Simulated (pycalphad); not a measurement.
Phase fields of Cr-Zn as a text map

CALPHAD calculation (pycalphad, COST 507 light-alloy database (1999)), 1 atm. No gas phase is included, though pure Zn would boil below 1450 K. These are 1990s assessments: newer ones move some temperatures and phases. Diffusion is slow at the low end, where real alloys seldom reach equilibrium.

Columns run from 0.2 at.% Zn, then 2 to 98 at.% in steps of 2, to 99.8 at.%; rows are temperatures in K.

```
 1450 aaaaaaaaaaaaaaaaaaaaaaaaaaaaaaaaaaaaaaaaaabbbbbbbbb
 1413 aaaaaaaaaaaaaaaaaaaaaaaaaaaaaaaaaaaaaaaaaaabbbbbbbb
 1377 aaaaaaaaaaaaaaaaaaaaaaaaaaaaaaaaaaaaaaaaaaaabbbbbbb
 1340 aaaaaaaaaaaaaaaaaaaaaaaaaaaaaaaaaaaaaaaaaaaaabbbbbb
 1303 aaaaaaaaaaaaaaaaaaaaaaaaaaaaaaaaaaaaaaaaaaaaaabbbbb
 1267 aaaaaaaaaaaaaaaaaaaaaaaaaaaaaaaaaaaaaaaaaaaaaabbbbb
 1230 aaaaaaaaaaaaaaaaaaaaaaaaaaaaaaaaaaaaaaaaaaaaaaabbbb
 1193 aaaaaaaaaaaaaaaaaaaaaaaaaaaaaaaaaaaaaaaaaaaaaaaabbb
 1157 aaaaaaaaaaaaaaaaaaaaaaaaaaaaaaaaaaaaaaaaaaaaaaaabbb
 1120 aaaaaaaaaaaaaaaaaaaaaaaaaaaaaaaaaaaaaaaaaaaaaaaabbb
 1083 aaaaaaaaaaaaaaaaaaaaaaaaaaaaaaaaaaaaaaaaaaaaaaaaabb
 1047 aaaaaaaaaaaaaaaaaaaaaaaaaaaaaaaaaaaaaaaaaaaaaaaaabb
 1010 aaaaaaaaaaaaaaaaaaaaaaaaaaaaaaaaaaaaaaaaaaaaaaaaabb
  973 aaaaaaaaaaaaaaaaaaaaaaaaaaaaaaaaaaaaaaaaaaaaaaaaaab
  937 aaaaaaaaaaaaaaaaaaaaaaaaaaaaaaaaaaaaaaaaaaaaaaaaaab
  900 aaaaaaaaaaaaaaaaaaaaaaaaaaaaaaaaaaaaaaaaaaaaaaaaaab
  863 aaaaaaaaaaaaaaaaaaaaaaaaaaaaaaaaaaaaaaaaaaaaaaaaaab
  827 aaaaaaaaaaaaaaaaaaaaaaaaaaaaaaaaaaaaaaaaaaaaaaaaaab
  790 aaaaaaaaaaaaaaaaaaaaaaaaaaaaaaaaaaaaaaaaaaaaaaaaaab
  753 cccccccccccccccccccccccccccccccccccccccccccccccdddb
  717 cccccccccccccccccccccccccccccccccccccccccccccccefff
  680 ccccccccccccccccccccccccccccccccccccccccccccccceggg
  643 ccccccccccccccccccccccccccccccccccccccccccccccceggg
  607 ccccccccccccccccccccccccccccccccccccccccccccccceggg
  570 ccccccccccccccccccccccccccccccccccccccccccccccceggg
  533 ccccccccccccccccccccccccccccccccccccccccccccccceggg
  497 ccccccccccccccccccccccccccccccccccccccccccccccceggg
  460 ccccccccccccccccccccccccccccccccccccccccccccccceggg
  423 ccccccccccccccccccccccccccccccccccccccccccccccceggg
  387 ccccccccccccccccccccccccccccccccccccccccccccccceggg
  350 ccccccccccccccccccccccccccccccccccccccccccccccceggg
```

Key: a = bcc + liquid; b = liquid; c = bcc + CRZN13; d = CRZN13 + liquid; e = CRZN13 + CRZN17; f = CRZN17 + liquid; g = CRZN17 + hcp (Zn).

Database names, with the compositions (at.%) that they take in these runs: CRZN13: Zn 93 Cr 7; CRZN17: Zn 94 Cr 6.
